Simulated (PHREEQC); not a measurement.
Part of a PHREEQC output (ion-association model, wateq4f.dat) (species under 1e-09 mol/kgw left out):

```
Initial solution 1.

-----------------------------Solution composition------------------------------

	Elements           Molality       Moles

	C(4)              7.600e-05   7.600e-05
	K                 7.500e-03   7.500e-03
	P                 2.500e-03   2.500e-03
	Tma               5.900e-02   5.900e-02

----------------------------Description of solution----------------------------

                                       pH  =  13.475      Charge balance
                                       pe  =   4.000
                        Activity of water  =   0.998
                 Ionic strength (mol/kgw)  =   7.388e-02
                       Mass of water (kg)  =   1.000e+00
                 Total alkalinity (eq/kg)  =   6.400e-02
                       Total CO2 (mol/kg)  =   7.600e-05
                       Temperature (°C)  =   3.20
                  Electrical balance (eq)  =  -4.163e-17
 Percent error, 100*(Cat-|An|)/(Cat+|An|)  =  -0.00
                               Iterations  =  12
                                  Total H  = 1.110715e+02
                                  Total O  = 5.557539e+01

----------------------------Distribution of species----------------------------

                                               Log       Log       Log    mole V
   Species          Molality    Activity  Molality  Activity     Gamma  cm³/mol

   OH-             5.895e-02   4.657e-02    -1.230    -1.332    -0.102     (0)
   H2O             5.551e+01   9.978e-01     1.744    -0.001     0.000     18.02
C(4)          7.600e-05
   CO3-2           7.595e-05   3.294e-05    -4.119    -4.482    -0.363     (0)
   HCO3-           5.165e-08   4.192e-08    -7.287    -7.378    -0.091     (0)
K             7.500e-03
   K+              7.499e-03   5.940e-03    -2.125    -2.226    -0.101     (0)
   KHPO4-          5.932e-07   4.814e-07    -6.227    -6.317    -0.091     (0)
P             2.500e-03
   PO4-3           2.402e-03   3.500e-04    -2.620    -3.456    -0.836     (0)
   HPO4-2          9.783e-05   4.156e-05    -4.010    -4.381    -0.372     (0)
   KHPO4-          5.932e-07   4.814e-07    -6.227    -6.317    -0.091     (0)
Tma           5.900e-02
   Tma+            5.900e-02   4.697e-02    -1.229    -1.328    -0.099     (0)

------------------------------Saturation indices-------------------------------

  Phase               SI** log IAP   log K(276 K,   1 atm)

  CO2(g)          -13.15    -14.31   -1.16  CO2
  H2(g)           -34.95    -38.00   -3.05  H2
  H2O(g)           -2.12     -0.00    2.12  H2O
  O2(g)           -21.28    -23.97   -2.70  O2

**For a gas, SI = log10(fugacity). Fugacity = pressure * phi / 1 atm.
  For ideal gases, phi = 1.
```

Problem. What share of the P does its main species hold, and what mean charge does dissolved P carry?

Solution. PO4-3 holds 96 % of the P; over all its species the charge per P is -2.96.

No solid was allowed to form. (CH3)4N+ isn't in the database: it is added as a free cation with an ion size of 4 Å. H3PO4, which wateq4f.dat lacks, is added to it with the constant of phreeqc.dat. Away from 25 °C the constants follow the database's enthalpies or fits; those with neither stay at their 25 °C values. Rows of some solids may be left out of the saturation table. The pe isn't typed and stays at its default of 4, so the indices of metals, sulfur and redox gases mean little. Solids whose constants lack an enthalpy keep their 25 °C log K in the table.
